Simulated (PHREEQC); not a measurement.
Part of a PHREEQC output (ion-association model, wateq4f.dat) (species under 1e-09 mol/kgw left out):

```
Initial solution 1.

-----------------------------Solution composition------------------------------

	Elements           Molality       Moles

	F                 2.890e-02   2.890e-02
	K                 9.200e-03   9.200e-03
	N(-3)             6.200e-03   6.200e-03
	Si                3.100e-03   3.100e-03

----------------------------Description of solution----------------------------

                                       pH  =   3.981      Charge balance
                                       pe  =   4.000
                        Activity of water  =   1.000
                 Ionic strength (mol/kgw)  =   1.861e-02
                       Mass of water (kg)  =   1.000e+00
                 Total alkalinity (eq/kg)  =  -1.350e-02
                       Temperature (°C)  =  10.00
                  Electrical balance (eq)  =  -8.742e-12
 Percent error, 100*(Cat-|An|)/(Cat+|An|)  =  -0.00
                               Iterations  =   9
                                  Total H  = 1.110384e+02
                                  Total O  = 5.550625e+01

----------------------------Distribution of species----------------------------

                                               Log       Log       Log    mole V
   Species          Molality    Activity  Molality  Activity     Gamma  cm³/mol

   H+              1.169e-04   1.046e-04    -3.932    -3.981    -0.048      0.00
   H2O             5.551e+01   9.995e-01     1.744    -0.000     0.000     18.02
F             2.890e-02
   F-              9.303e-03   8.126e-03    -2.031    -2.090    -0.059     (0)
   SiF6-2          3.092e-03   1.853e-03    -2.510    -2.732    -0.222     (0)
   HF              9.774e-04   9.816e-04    -3.010    -3.008     0.002     (0)
   HF2-            3.029e-05   2.646e-05    -4.519    -4.577    -0.059     (0)
   H2F2            4.215e-06   4.234e-06    -5.375    -5.373     0.002     (0)
K             9.200e-03
   K+              9.200e-03   8.041e-03    -2.036    -2.095    -0.058     (0)
N(-3)         6.200e-03
   NH4+            6.200e-03   5.438e-03    -2.208    -2.265    -0.057     (0)
   NH3             9.688e-09   9.688e-09    -8.014    -8.014     0.000     (0)
Si            3.100e-03
   SiF6-2          3.092e-03   1.853e-03    -2.510    -2.732    -0.222     (0)
   H4SiO4          8.255e-06   8.291e-06    -5.083    -5.081     0.002     (0)

------------------------------Saturation indices-------------------------------

  Phase               SI** log IAP   log K(283 K,   1 atm)

  Chalcedony       -1.35     -5.08   -3.73  SiO2
  Cristobalite     -1.28     -5.08   -3.80  SiO2
  H2(g)           -15.96    -19.04   -3.08  H2
  H2O(g)           -1.92     -0.00    1.92  H2O
  NH3(g)          -10.10     -8.01    2.09  NH3
  O2(g)           -56.63    -59.39   -2.77  O2
  Quartz           -0.87     -5.08   -4.21  SiO2
  Silicagel        -1.89     -5.08   -3.19  SiO2
  SiO2(a)          -2.24     -5.08   -2.84  SiO2

**For a gas, SI = log10(fugacity). Fugacity = pressure * phi / 1 atm.
  For ideal gases, phi = 1.
```

**Question.** What share of the F does its main species hold, and what mean charge does dissolved F carry?

**Answer.** SiF6-2 holds 64 % of the F; over all its species the charge per F is -0.54.

Precipitation was switched off in this run. Species that the database lacks are ignored. Away from 25 °C the constants follow the database's enthalpies or fits; those with neither stay at their 25 °C values. SiF6-2 is the database's only silicon fluoride. Rows of some solids may be left out of the saturation table. The pe isn't typed and stays at its default of 4, so the indices of metals, sulfur and redox gases mean little. Solids whose constants lack an enthalpy keep their 25 °C log K in the table.
